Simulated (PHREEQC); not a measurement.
Part of a PHREEQC output (ion-association model, wateq4f.dat) (species under 1e-09 mol/kgw left out):

```
Initial solution 1.

-----------------------------Solution composition------------------------------

	Elements           Molality       Moles

	Cl                2.300e-03   2.300e-03
	F                 7.000e-02   7.000e-02
	Li                2.300e-03   2.300e-03
	Na                1.450e+00   1.450e+00

----------------------------Description of solution----------------------------

                                       pH  =  13.904      Charge balance
                                       pe  =   4.000
                        Activity of water  =   0.951
                 Ionic strength (mol/kgw)  =   1.439e+00
                       Mass of water (kg)  =   1.000e+00
                 Total alkalinity (eq/kg)  =   1.380e+00
                       Temperature (°C)  =  25.00
                  Electrical balance (eq)  =  -1.256e-10
 Percent error, 100*(Cat-|An|)/(Cat+|An|)  =  -0.00
                               Iterations  =   9
                                  Total H  = 1.123924e+02
                                  Total O  = 5.688622e+01

----------------------------Distribution of species----------------------------

                                               Log       Log       Log    mole V
   Species          Molality    Activity  Molality  Activity     Gamma  cm³/mol

   OH-             1.380e+00   7.634e-01     0.140    -0.117    -0.257     (0)
   H2O             5.551e+01   9.509e-01     1.744    -0.022     0.000     18.07
Cl            2.300e-03
   Cl-             2.300e-03   1.337e-03    -2.638    -2.874    -0.236     (0)
F             7.000e-02
   F-              5.629e-02   3.114e-02    -1.250    -1.507    -0.257     (0)
   NaF             1.371e-02   1.910e-02    -1.863    -1.719     0.144     (0)
Li            2.300e-03
   Li+             2.300e-03   1.513e-03    -2.638    -2.820    -0.182     (0)
Na            1.450e+00
   Na+             1.436e+00   1.066e+00     0.157     0.028    -0.130     (0)
   NaF             1.371e-02   1.910e-02    -1.863    -1.719     0.144     (0)

------------------------------Saturation indices-------------------------------

  Phase               SI** log IAP   log K(298 K,   1 atm)

  H2(g)           -35.81    -38.96   -3.15  H2
  H2O(g)           -1.53     -0.02    1.51  H2O
  Halite           -4.43     -2.85    1.58  NaCl
  O2(g)           -11.61    -14.51   -2.89  O2

**For a gas, SI = log10(fugacity). Fugacity = pressure * phi / 1 atm.
  For ideal gases, phi = 1.
```

Task: What share of the F does its main species hold, and what mean charge does dissolved F carry?

Result: F- holds 80 % of the F; over all its species the charge per F is -0.80.

No solid was allowed to form. Ionic strength above about 0.7 mol/kgw puts this run outside the model's range. Rows of some solids may be left out of the saturation table. The pe isn't typed and stays at its default of 4, so the indices of metals, sulfur and redox gases mean little.
